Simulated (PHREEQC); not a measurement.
# Geothermal or formation water

Synthetic water in mmol/kgw, 65 °C, pH 6.25, pe 2.1: Na 110; K 0.144; Ca 1.01; Mg 8.65; Cl 135; S(6) 0.666; Alkalinity (meq/kgw) 0.00186; Ba 0.02.

Valence states are taken as typed.

Equilibrium calculation in PHREEQC: ion-association model, wateq4f.dat.

Each row changes one thing in this solution. This is a speciation only: nothing precipitates in the calculation.

```tsv
case	SO4-2 (mol/kgw)	MgSO4 (mol/kgw)	NaSO4- (mol/kgw)	CaSO4 (mol/kgw)	HCO3- (mol/kgw)	CO2 (mol/kgw)	SI of Barite (BaSO4)	SI of Gypsum (CaSO4:2H2O)
as made	0.000383	0.000192	7.99e-5	1.02e-5	1.56e-6	1.27e-6	+0.43	-2.75
all concentrations times 4 at the same typed pH	0.00115	0.000900	0.000566	4.45e-5	4.65e-6	3.09e-6	+1.04	-2.08
Alkalinity from 0.00186 to 0.00372 mmol/kgw	0.000383	0.000192	7.99e-5	1.02e-5	3.26e-6	2.66e-6	+0.43	-2.75
temperature from 65 to 60 °C at the same typed pH	0.000393	0.000182	8.07e-5	1.03e-5	1.78e-6	1.43e-6	+0.48	-2.75
```

Some of these states are supersaturated (in Barite, for instance). At this temperature some constants are extrapolated from 25 °C, and those without enthalpy data are left unchanged.
